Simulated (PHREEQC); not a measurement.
Dissolve 0.00088 mol/kgw Na2HAsO4, 0.2 mol/kgw HCl and 0.00035 mol/kgw NaCl at 25 °C. Closed to the air; pH follows from the charge balance.

All values are PHREEQC results (ion-association model, wateq4f.dat), not measurements.

Each row changes one thing in this solution. No solid was allowed to form.

```
case                                                  pH  ionic strength (mol/kgw)  SI of Halite (NaCl)
-------------------------------------------------  -----  ------------------------  -------------------
as made                                             0.80                     0.200                -5.23
NaCl from 0.00035 to 3.5e-05 mol/kgw                0.80                     0.200                -5.30
0.03 mol/kgw CO2 added                              0.80                     0.200                -5.23
temperature from 25 to 85 °C                        0.81                     0.200                -5.38
Na2HAsO4 replaced by Na2SiF6 at the same molality   0.80                     0.201                -5.23
HCl from 0.2 to 0.3 mol/kgw                         0.63                     0.300                -5.09
HCl replaced by FeCl2 at the same molality           ___                       ___                  ___
HCl from 0.2 to 2 mol/kgw                          -0.16                      2.00                  ___
Na2HAsO4 from 0.00088 to 0.00044 mol/kgw            0.80                     0.200                -5.47
```

Some entries are withheld; supply them.


- HCl replaced by FeCl2 at the same molality, pH: 7.12
- HCl replaced by FeCl2 at the same molality, ionic strength (mol/kgw): 0.560
- HCl replaced by FeCl2 at the same molality, SI of Halite (NaCl): -5.03
- HCl from 0.2 to 2 mol/kgw, SI of Halite (NaCl): -4.30

The ionic strength passes 0.7 mol/kgw, the rough limit of the ion-association models, in HCl from 0.2 to 2 mol/kgw. Some of these states are supersaturated (in Quartz (slow to form), Chalcedony (slow to form), for instance). At this temperature some constants are extrapolated from 25 °C, and those without enthalpy data are left unchanged.
